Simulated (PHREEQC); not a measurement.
Model water analysis in mg/kgw, 20 °C, pH 3.01, pe 12.1:

```
constituent    mg/kgw
-----------  --------
Na                120
K            0.000176
Ca               39.3
Mg               22.2
Cl               93.9
S(6) as SO4       397
Cu(2)           0.308
Sr               14.4
Ba               2.75
```

Valence states are taken as typed.

All values are PHREEQC results (ion-association model, wateq4f.dat), not measurements.

```
quantity                     before     after
-------------------------  --------  --------
ionic strength (mol/kgw)     0.0147    0.0130
SO4-2 (mol/kgw)             0.00343   0.00268
Ca+2 (mol/kgw)             0.000781  0.000750
Mg+2 (mol/kgw)             0.000715  0.000517
HSO4- (mol/kgw)            0.000206  0.000717
CaSO4 (mol/kgw)            0.000199  0.000227
SI of Gypsum (CaSO4:2H2O)     -1.40     -1.39
```

Question: Which change was made?
(A) temperature from 20 to 80 °C at the same typed pH
(B) all concentrations times 4 at the same typed pH
(C) Cl from 93.9 to 282 mg/kgw

Answer: A, temperature from 20 to 80 °C at the same typed pH

Precipitation was switched off in this run. Some of these states are supersaturated (in Barite, for instance). Away from 25 °C the constants follow the database's enthalpies or fits; those with neither stay at their 25 °C values.
